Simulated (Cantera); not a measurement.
A closed system holds: 1 mol Ti(NMe2)4, 35 mol NH3, 430 mol H2, 45 mol N2, at 1377 °C and 100000 Pa.

Equilibrium computed with Cantera from the NASA thermochemical tables; the gas is ideal and each condensed phase is pure. Candidate condensed phases: C, C6H6, C7H8, C8H18, Ti, TiC, TiN; 93 gas species. The feed counts by its element totals alone. TiN: taken at fixed stoichiometry. Rates play no part.

Base state: H2 0.884, N2 0.114, CH4 0.00104, HCN 0.000878, H 8.54e-5, C2H2 (acetylene) 4.03e-5, HNC 2.31e-5, NH3 1.15e-5 (mole fractions); condensed: C(graphite) + TiN(s).

Problem. What changes in the equilibrium state with this change: temperature from 1377 °C to 752 °C?

Solution. 
| species | before | after |
|---|---|---|
| H2 | 0.884 | 0.869 |
| N2 | 0.114 | 0.116 |
| CH4 | 0.00104 | 0.0145 |
| C2H2 (acetylene) | 4.03e-5 | <1e-9 |
| H | 8.54e-5 | 4.06e-9 |
| HNC | 2.31e-5 | 1.13e-9 |
| C(graphite), mol | 6.87 | 0 |
| TiN(s), mol | 1.00 | 1.00 |

Problem. What changes in the equilibrium state with this change: temperature from 1377 °C to 1802 °C?

Solution. 
```csv
species,before,after
H2,0.884,0.878
N2,0.114,0.112
HCN,0.000878,0.00614
H,8.54e-5,0.00250
C2H2 (acetylene),4.03e-5,0.00109
HNC,2.31e-5,0.000398
CH3,2.04e-6,1.50e-5
"C(graphite), mol",6.87,1.95
"TiN(s), mol",1.00,0
"TiC(s), mol",0,1.000
```
TiC: taken at fixed stoichiometry.
